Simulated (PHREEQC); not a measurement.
# Acid mine or pickling water

Synthetic water in mmol/kgw, 25 °C, pH 3.87, pe 10.3:

```json
[
 {"constituent": "Na", "mmol/kgw": "7.9"},
 {"constituent": "K", "mmol/kgw": "0.0137"},
 {"constituent": "Ca", "mmol/kgw": "4.98"},
 {"constituent": "Mg", "mmol/kgw": "0.805"},
 {"constituent": "Cl", "mmol/kgw": "1.85"},
 {"constituent": "S(6)", "mmol/kgw": "8.87"},
 {"constituent": "Al", "mmol/kgw": "0.125"}
]
```

Valence states are taken as typed.

All values are PHREEQC results (ion-association model, phreeqc.dat), not measurements.

Problem. Give the saturation index SI = log(IAP/K) of Gypsum (CaSO4:2H2O), Gibbsite (Al(OH)3), Al(OH)3(a) (Al(OH)3), before anything precipitates. Which could form?

Solution. Gypsum -0.54; Gibbsite -1.68; Al(OH)3(a) -4.37. All of them are undersaturated. (pH 3.87.)
